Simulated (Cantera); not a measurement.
Feed: 1 mol CF₄, 5.1 mol H₂, held at 13.3 mbar.

Equilibrium computed with Cantera from the NASA thermochemical tables; the gas is ideal and each condensed phase is pure. Candidate condensed phases: C, C₆H₆, C₇H₈, C₈H₁₈; 95 gas species. Equilibrium is a limit: real reactors are often held back by kinetics, nucleation or transport. All values below are at 2548 K.

Base state: HF 0.520, H₂ 0.323, H 0.152, C₂H₂ (acetylene) 0.00426, F 0.000579, C₂H 0.000159, C₃ 7.75e-5, C 2.38e-5 (mole fractions); condensed: C(graphite).

Q: What changes in the equilibrium state with this change: CF₄ replaced by CHF₃?

A: 
```
species             before     after
----------------  --------  --------
H₂                   0.323     0.433
HF                   0.520     0.385
H                    0.152     0.176
CF                 2.18e-5   1.40e-5
F                 0.000579  0.000370
C₂H₂ (acetylene)   0.00426   0.00571
C(graphite), mol     0.929     0.905
```
